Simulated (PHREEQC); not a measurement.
Part of a PHREEQC output (ion-association model with the Debye-Hückel limiting law, phreeqc.dat) (species under 1e-09 mol/kgw left out):

```
Initial solution 1.

-----------------------------Solution composition------------------------------

	Elements           Molality       Moles

	Ca                7.800e-02   7.800e-02
	Cl                1.560e-01   1.560e-01
	Na                6.400e-01   6.400e-01
	S(6)              3.200e-01   3.200e-01

----------------------------Description of solution----------------------------

                                       pH  =   7.037      Charge balance
                                       pe  =   4.000
    Specific Conductance (µS/cm,  25°C)  = 48827
                        Density (g/cm³)  =   1.04318
                               Volume (L)  =   1.01047
                        Activity of water  =   0.980
                 Ionic strength (mol/kgw)  =   1.181e+00
                       Mass of water (kg)  =   1.000e+00
                 Total alkalinity (eq/kg)  =   1.711e-16
                       Temperature (°C)  =  25.00
                  Electrical balance (eq)  =  -5.312e-11
 Percent error, 100*(Cat-|An|)/(Cat+|An|)  =  -0.00
                               Iterations  =   6
                                  Total H  = 1.110124e+02
                                  Total O  = 5.678622e+01

----------------------------Distribution of species----------------------------

                                               Log       Log       Log    mole V
   Species          Molality    Activity  Molality  Activity     Gamma  cm³/mol

   OH-             3.872e-07   1.080e-07    -6.412    -6.966    -0.554     -1.82
   H+              3.290e-07   9.180e-08    -6.483    -7.037    -0.554      0.00
   H2O             5.551e+01   9.798e-01     1.744    -0.009     0.000     18.07
Ca            7.800e-02
   Ca+2            7.784e-02   4.719e-04    -1.109    -3.326    -2.217    -16.36
   CaSO4           1.597e-04   1.597e-04    -3.797    -3.797     0.000      7.50
   CaOH+           2.996e-09   8.360e-10    -8.523    -9.078    -0.554     (0)
Cl            1.560e-01
   Cl-             1.560e-01   4.353e-02    -0.807    -1.361    -0.554     19.02
Na            6.400e-01
   Na+             6.340e-01   1.769e-01    -0.198    -0.752    -0.554     -0.21
   NaSO4-          6.045e-03   1.687e-03    -2.219    -2.773    -0.554     23.86
S(6)          3.200e-01
   SO4-2           3.138e-01   1.903e-03    -0.503    -2.721    -2.217     18.50
   NaSO4-          6.045e-03   1.687e-03    -2.219    -2.773    -0.554     23.86
   CaSO4           1.597e-04   1.597e-04    -3.797    -3.797     0.000      7.50
   HSO4-           6.085e-08   1.698e-08    -7.216    -7.770    -0.554     41.17

------------------------------Saturation indices-------------------------------

  Phase               SI** log IAP   log K(298 K,   1 atm)

  Gypsum           -1.48     -6.06   -4.58  CaSO4:2H2O
  H2(g)           -22.12    -25.22   -3.10  H2
  H2O(g)           -1.51     -0.01    1.50  H2O
  Halite           -3.68     -2.11    1.57  NaCl
  O2(g)           -39.06    -41.95   -2.89  O2

**For a gas, SI = log10(fugacity). Fugacity = pressure * phi / 1 atm.
  For ideal gases, phi = 1.
```

What share of the S does its main species hold, and what mean charge does dissolved S carry?

SO4-2 holds 98 % of the S; over all its species the charge per S is -1.98.

Precipitation was switched off in this run. Ionic strength above about 0.7 mol/kgw puts this run outside the model's range. Species that the database lacks are ignored. Rows of some solids may be left out of the saturation table. The pe isn't typed and stays at its default of 4, so the indices of metals, sulfur and redox gases mean little.
